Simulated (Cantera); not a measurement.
Charge: 1 mol CHF3, held at 2975 K and 0.000920 bar.

Cantera equilibrium calculation (NASA polynomials, part measured and part estimated; ideal gas, pure solids and liquids). Candidate condensed phases: C, C6H6, C7H8, C8H18; 95 gas species. Kinetics and transport are ignored.

Base state: F 0.576, HF 0.227, C3 0.0634, H 0.0541, CF 0.0396, C 0.0271, C2 0.0103, CF2 0.00131 (mole fractions); condensed: gas only.

**Question.** What changes in the equilibrium state with this change: temperature from 2975 K to 2800 K?

**Answer.** 
```json
[
 {"species": "F", "before": "0.576", "after": "0.591"},
 {"species": "HF", "before": "0.227", "after": "0.299"},
 {"species": "CF", "before": "0.0396", "after": "0.0437"},
 {"species": "H", "before": "0.0541", "after": "0.0155"},
 {"species": "C3", "before": "0.0634", "after": "0.0343"},
 {"species": "C", "before": "0.0271", "after": "0.00716"},
 {"species": "C2", "before": "0.0103", "after": "0.00335"},
 {"species": "CF2", "before": "0.00131", "after": "0.00556"},
 {"species": "H2", "before": "0.000126", "after": "3.29e-5"},
 {"species": "C(graphite), mol", "before": "0", "after": "0.466"}
]
```

**Question.** What changes in the equilibrium state with this change: 0.15 mol Cl2 added?

**Answer.** 
```tsv
species	before	after
F	0.576	0.533
HF	0.227	0.205
Cl	0	0.0773
CF	0.0396	0.0355
C3	0.0634	0.0579
C2	0.0103	0.00965
C	0.0271	0.0263
H	0.0541	0.0528
HCl	0	0.000258
CF2	0.00131	0.00109
C5	0.000421	0.000362
```

**Question.** What changes in the equilibrium state with this change: 1.6 mol Cl2 added?

**Answer.** 
| species | before | after |
|---|---|---|
| Cl | 0 | 0.462 |
| F | 0.576 | 0.317 |
| HF | 0.227 | 0.100 |
| CF | 0.0396 | 0.0171 |
| C3 | 0.0634 | 0.0308 |
| C2 | 0.0103 | 0.00633 |
| C | 0.0271 | 0.0213 |
| H | 0.0541 | 0.0433 |
| HCl | 0 | 0.00126 |
| CCl | 0 | 1.40e-5 |
| CF2 | 0.00131 | 0.000311 |
The tables' values for CCl are old estimates; treat these amounts as uncertain.
